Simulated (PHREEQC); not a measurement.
Part of a PHREEQC output (ion-association model, wateq4f.dat) (species under 1e-09 mol/kgw left out):

```
Initial solution 1.

-----------------------------Solution composition------------------------------

	Elements           Molality       Moles

	N(-3)             4.800e-03   4.800e-03
	S(-2)             4.800e-03   4.800e-03

----------------------------Description of solution----------------------------

                                       pH  =   8.091      Charge balance
                                       pe  =   4.000
                        Activity of water  =   1.000
                 Ionic strength (mol/kgw)  =   4.505e-03
                       Mass of water (kg)  =   1.000e+00
                 Total alkalinity (eq/kg)  =   4.800e-03
                       Temperature (°C)  =  25.00
                  Electrical balance (eq)  =  -1.003e-12
 Percent error, 100*(Cat-|An|)/(Cat+|An|)  =  -0.00
                               Iterations  =   5
                                  Total H  = 1.110364e+02
                                  Total O  = 5.550622e+01

----------------------------Distribution of species----------------------------

                                               Log       Log       Log    mole V
   Species          Molality    Activity  Molality  Activity     Gamma  cm³/mol

   OH-             1.329e-06   1.235e-06    -5.876    -5.908    -0.032     (0)
   H+              8.652e-09   8.102e-09    -8.063    -8.091    -0.029      0.00
   H2O             5.551e+01   9.998e-01     1.744    -0.000     0.000     18.07
N(-3)         4.800e-03
   NH4+            4.505e-03   4.191e-03    -2.346    -2.378    -0.031     (0)
   NH3             2.948e-04   2.948e-04    -3.530    -3.530     0.000     (0)
S(-2)         4.800e-03
   HS-             4.504e-03   4.186e-03    -2.346    -2.378    -0.032     (0)
   H2S             2.962e-04   2.965e-04    -3.528    -3.528     0.000     (0)
   S-2             8.290e-08   6.240e-08    -7.081    -7.205    -0.123     (0)

------------------------------Saturation indices-------------------------------

  Phase               SI** log IAP   log K(298 K,   1 atm)

  H2(g)           -24.18    -27.33   -3.15  H2
  H2O(g)           -1.51     -0.00    1.51  H2O
  H2S(g)           -2.53     -3.53   -1.00  H2S
  NH3(g)           -5.30     -3.53    1.77  NH3
  O2(g)           -34.82    -37.71   -2.89  O2
  Sulfur           15.82      0.80  -15.03  S

**For a gas, SI = log10(fugacity). Fugacity = pressure * phi / 1 atm.
  For ideal gases, phi = 1.
```

Problem. What share of the N does its main species hold, and what mean charge does dissolved N carry?

Solution. NH4+ holds 94 % of the N; over all its species the charge per N is 0.94.

No solid was allowed to form. The polysulfide entries of wateq4f.dat were taken out for this run. Rows of some solids may be left out of the saturation table. The pe isn't typed and stays at its default of 4, so the indices of metals, sulfur and redox gases mean little.
